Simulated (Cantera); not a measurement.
Input: 1 mol acetone, 0.12 mol CO₂, 46 mol H₂, at 2677 °C and 10000 Pa.

These are equilibrium values from Cantera (NASA tables, ideal gas, pure condensed phases), not measurements of a reactor. Candidate condensed phases: C, C₆H₆, C₇H₈, C₈H₁₈, H₂O; 110 gas species. The feed counts by its element totals alone. Rates play no part.

Base state: H₂ 0.626, H 0.338, CO 0.0205, C₂H₂ (acetylene) 0.0132, C₂H 0.00114, C₃ 0.000448, C 0.000196, C₄H₂ 0.000116 (mole fractions); condensed: gas only.

**Question.** What changes in the equilibrium state with this change: CO₂ from 0.12 to 4.7 mol?

**Answer.** 
```json
[
 {"species": "H₂", "before": "0.626", "after": "0.535"},
 {"species": "H", "before": "0.338", "after": "0.312"},
 {"species": "CO", "before": "0.0205", "after": "0.113"},
 {"species": "H₂O", "before": "1.96e-8", "after": "0.0311"},
 {"species": "C₂H₂ (acetylene)", "before": "0.0132", "after": "<1e-9"},
 {"species": "O", "before": "1.12e-9", "after": "0.00209"},
 {"species": "OH", "before": "3.37e-9", "after": "0.00579"},
 {"species": "C₂H", "before": "0.00114", "after": "<1e-9"},
 {"species": "CO₂", "before": "<1e-9", "after": "0.000899"}
]
```

**Question.** What changes in the equilibrium state with this change: temperature from 2677 °C to 2352 °C?

**Answer.** 
```csv
species,before,after
H₂,0.626,0.839
H,0.338,0.123
CO,0.0205,0.0232
C₂H₂ (acetylene),0.0132,0.0150
C₂,7.18e-5,2.98e-6
C,0.000196,8.54e-6
C₃,0.000448,3.16e-5
CH,2.39e-5,2.25e-6
C₂H,0.00114,0.000203
"C(graphite), mol",0,0.221
```
